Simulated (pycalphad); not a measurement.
# Effect of Si content in Al-Si-C

All values are pycalphad results on the COST 507 light-alloy database (1999) (1 atm), not direct measurements. These are 1990s assessments: newer ones move some temperatures and phases. Amounts are mole fractions of atoms.

| alloy | liquidus (°C) | first solid | solidus (°C) | phases at 502 °C |
|---|---|---|---|---|
| Al-0.14Si-0.29C (at.%) | 1508 | AL4C3 | 654 | fcc 0.99, AL8SIC7 0.01 |
| Al-0.27Si-0.29C (at.%) | 1508 | AL4C3 | 647 | fcc 0.99, AL8SIC7 0.01 |
| Al-0.4Si-0.29C (at.%) | 1509 | AL4C3 | 639 | fcc 0.99, AL8SIC7 0.01 |
| Al-0.54Si-0.29C (at.%) | 1509 | AL4C3 | 631 | fcc 0.99, AL8SIC7 0.01 |
| Al-0.81Si-0.29C (at.%) | 1509 | AL4C3 | 615 | fcc 0.99, AL4SIC4 0.01 |
| Al-1.62Si-0.29C (at.%) | 1511 | AL4C3 | 576 | fcc 0.99, diamond (Si) 0.01, AL4SIC4 0.01 |

Database names, with the compositions (at.%) that they take in these runs: AL4C3: Al 57 C 43; AL8SIC7: Al 50 C 44 Si 6; AL4SIC4: Al 44 C 44 Si 11.
